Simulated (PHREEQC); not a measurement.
PHREEQC input (ion-association model, phreeqc.dat):

```
SOLUTION 1
  temp 65
  units mol/kgw
  pH 7 charge
  S(6) 0.0082
  N(-3) 0.0164
END
```

Output (species under 1e-10 mol/kgw left out):

```
Initial solution 1.

-----------------------------Solution composition------------------------------

	Elements           Molality       Moles

	N(-3)             1.640e-02   1.640e-02
	S(6)              8.200e-03   8.200e-03

----------------------------Description of solution----------------------------

                                       pH  =   5.213      Charge balance
                                       pe  =   4.000
    Specific Conductance (µS/cm,  65°C)  = 4109
                        Density (g/cm³)  =   0.98118
                               Volume (L)  =   1.02029
                        Activity of water  =   1.000
                 Ionic strength (mol/kgw)  =   2.300e-02
                       Mass of water (kg)  =   1.000e+00
                 Total alkalinity (eq/kg)  =   7.804e-15
                       Temperature (°C)  =  65.00
                  Electrical balance (eq)  =  -7.094e-14
 Percent error, 100*(Cat-|An|)/(Cat+|An|)  =  -0.00
                               Iterations  =   7
                                  Total H  = 1.110780e+02
                                  Total O  = 5.553902e+01

----------------------------Distribution of species----------------------------

                                               Log       Log       Log    mole V
   Species          Molality    Activity  Molality  Activity     Gamma  cm³/mol

   H+              6.994e-06   6.128e-06    -5.155    -5.213    -0.057      0.00
   OH-             2.414e-08   2.050e-08    -7.617    -7.688    -0.071     -3.89
   H2O             5.551e+01   9.996e-01     1.744    -0.000     0.000     18.37
N(-3)         1.640e-02
   NH4+            1.559e-02   1.314e-02    -1.807    -1.881    -0.074     18.32
   NH4SO4-         7.924e-04   6.762e-04    -3.101    -3.170    -0.069     45.34
   NH3             1.448e-05   1.456e-05    -4.839    -4.837     0.002     24.73
S(6)          8.200e-03
   SO4-2           7.400e-03   3.994e-03    -2.131    -2.399    -0.268     16.51
   NH4SO4-         7.924e-04   6.762e-04    -3.101    -3.170    -0.069     45.34
   HSO4-           7.514e-06   6.412e-06    -5.124    -5.193    -0.069     41.55

------------------------------Saturation indices-------------------------------

  Phase               SI** log IAP   log K(338 K,   1 atm)

  H2(g)           -18.59    -21.73   -3.14  H2
  H2O(g)           -0.61     -0.00    0.61  H2O
  NH3(g)           -5.92     -4.84    1.08  NH3
  O2(g)           -34.46    -37.54   -3.08  O2

**For a gas, SI = log10(fugacity). Fugacity = pressure * phi / 1 atm.
  For ideal gases, phi = 1.
```

This is a speciation only: nothing precipitates in the calculation. Constants without temperature data keep their 25 °C values here. Rows of some solids may be left out of the saturation table. The pe isn't typed and stays at its default of 4, so the indices of metals, sulfur and redox gases mean little. The printed conductance leaves out ions that have no diffusion coefficient in the database. Solids whose constants lack an enthalpy keep their 25 °C log K in the table.
